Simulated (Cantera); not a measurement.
Source: NASA polynomial tables (part measured, part estimated), evaluated in Cantera. Values are per mole of reaction as written; species without (g) are pure solids or liquids, kept so even where they would boil at 1 bar.

3 BaF₂ + 2 NO(g) → 3 Ba + 2 O(g) + 2 NF₃(g)

```
T (K)  ΔH° (kJ)  ΔS° (J/K)  ΔG° (kJ)  log10 K
-----  --------  ---------  --------  -------
300      3677.9      320.2    3581.8  -623.64
550      3670.3      301.2    3504.7  -332.84
575      3669.8      300.3    3497.2  -317.69
600      3669.4      299.5    3489.7  -303.80
625           ?          ?         ?        ?
650           ?          ?         ?        ?
675      3668.1      297.4    3467.3  -268.31
```

Problem. Fill in the missing entries.

Solution. 
- 625, ΔH° (kJ): 3668.9
- 625, ΔS° (J/K): 298.8
- 625, ΔG° (kJ): 3482.2
- 625, log10 K: -291.02
- 650, ΔH° (kJ): 3668.5
- 650, ΔS° (J/K): 298.1
- 650, ΔG° (kJ): 3474.7
- 650, log10 K: -279.23
